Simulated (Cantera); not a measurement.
Dilute partial oxidation

An isothermal, constant-pressure homogeneous reactor starts with 0.871 % CH2O, 3.36 % O2, 90.7 % N2, 5.08 % CH4, equivalence ratio 3.3, at 1298 K and 0.987 atm.

Computed with Cantera and GRI-Mech 3.0 (53 species, 325 reactions). The temperature is held fixed by assumption; the heat of reaction is taken as removed at once.

| t (s) | x CH2O | x O2 | x CO | x H2 | x H2O2 |
|---|---|---|---|---|---|
| 7.00e-5 | 0.00870 | 0.0335 | 8.86e-6 | 3.07e-6 | 1.35e-6 |
| 0.000247 | 0.00857 | 0.0334 | 0.000145 | 6.09e-5 | 1.63e-5 |
| 0.000874 | 0.00481 | 0.0294 | 0.00636 | 0.00428 | 4.32e-5 |
| 0.00309 | 0.00203 | 0.0256 | 0.0115 | 0.00853 | 3.52e-6 |
| 0.0109 | 0.000707 | 0.0230 | 0.0143 | 0.0111 | 5.19e-7 |
| 0.0385 | 0.000242 | 0.0188 | 0.0168 | 0.0143 | 1.67e-7 |
| 0.136 | 4.74e-5 | 0.00446 | 0.0267 | 0.0260 | 2.58e-8 |
| 0.481 | 3.13e-6 | 0.000550 | 0.0296 | 0.0307 | 8.25e-10 |
| 1.70 | 3.92e-7 | 8.95e-5 | 0.0295 | 0.0319 | 6.25e-11 |
| 6.00 | 2.63e-8 | 3.92e-6 | 0.0290 | 0.0330 | 2.10e-12 |
x: mole fraction; the columns are a selection and need not sum to one.

Equilibrium at this temperature and pressure: CH2O 2.20e-9, O2 <1e-12, CO 0.0516, H2 0.0910, H2O2 <1e-12 (gas phase only).
